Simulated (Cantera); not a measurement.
Cantera with NASA thermochemical tables; ideal gases at 1 bar, condensed phases pure. Values are per mole of reaction as written; species without (g) are pure solids or liquids, kept so even where they would boil at 1 bar.

2 NO(g) + 2 Ba → N₂(g) + 2 BaO, with ΔH° = -1278.8 kJ and ΔS° = -210.4 J/K at 300 K.

Task: How far is the shortcut ΔG° ≈ ΔH°(300 K) − T·ΔS°(300 K) from the full temperature-dependent value at 1598, 1748, 1898, 2048, 2198, 2348 K?

Result: 
```csv
T (K),shortcut (kJ),full (kJ),difference (kJ),difference in log10 K,condensed phases
1598,-942.5,-942.3,-0.3,0.01,"Ba(l), BaO(s)"
1748,-911.0,-909.8,-1.2,0.04,"Ba(l), BaO(s)"
1898,-879.4,-877.4,-2.0,0.06,"Ba(l), BaO(s)"
2048,-847.9,-845.1,-2.7,0.07,"Ba(l), BaO(s)"
2198,-816.3,-813.0,-3.3,0.08,"Ba(l), BaO(s)"
2348,-784.7,-784.2,-0.6,0.01,"Ba(l), BaO(l)"
```
The shortcut ignores heat capacities and the phase changes listed.
